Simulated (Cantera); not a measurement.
**Reactions in the system N-O-Ti**

Standard-state values (1 bar) from the NASA 1993 polynomials, evaluated with Cantera. Values are per mole of reaction as written; species without (g) are pure solids or liquids, kept so even where they would boil at 1 bar. TiO: taken at fixed stoichiometry.

TiO₂ + N₂O(g) → TiO + 2 NO(g)

```csv
T (K),ΔH° (kJ),ΔS° (J/K),ΔG° (kJ),log10 K
1098,500.5,182.7,299.9,-14.27
1148,500.4,182.6,290.7,-13.23
1198,500.4,182.6,281.6,-12.28
1248,500.3,182.6,272.5,-11.40
1298,504.5,185.9,263.2,-10.59
1348,504.6,185.9,253.9,-9.84
1398,504.7,186.0,244.7,-9.14
1448,504.8,186.1,235.4,-8.49
1498,504.9,186.2,226.0,-7.88
1548,505.1,186.3,216.7,-7.31
```

3 Ti₂O₃ → Ti₄O₇ + 2 TiO(g)

| T (K) | ΔH° (kJ) | ΔS° (J/K) | ΔG° (kJ) | log10 K |
|---|---|---|---|---|
| 1098 | 1213.7 | 351.1 | 828.2 | -39.40 |
| 1148 | 1210.3 | 348.1 | 810.7 | -36.89 |
| 1198 | 1206.9 | 345.1 | 793.4 | -34.59 |
| 1248 | 1203.5 | 342.4 | 776.2 | -32.49 |
| 1298 | 1200.1 | 339.7 | 759.2 | -30.55 |
| 1348 | 1196.7 | 337.1 | 742.3 | -28.76 |
| 1398 | 1193.3 | 334.7 | 725.5 | -27.11 |
| 1448 | 1189.9 | 332.3 | 708.8 | -25.57 |
| 1498 | 1186.5 | 330.0 | 692.2 | -24.14 |
| 1548 | 1183.2 | 327.8 | 675.8 | -22.80 |
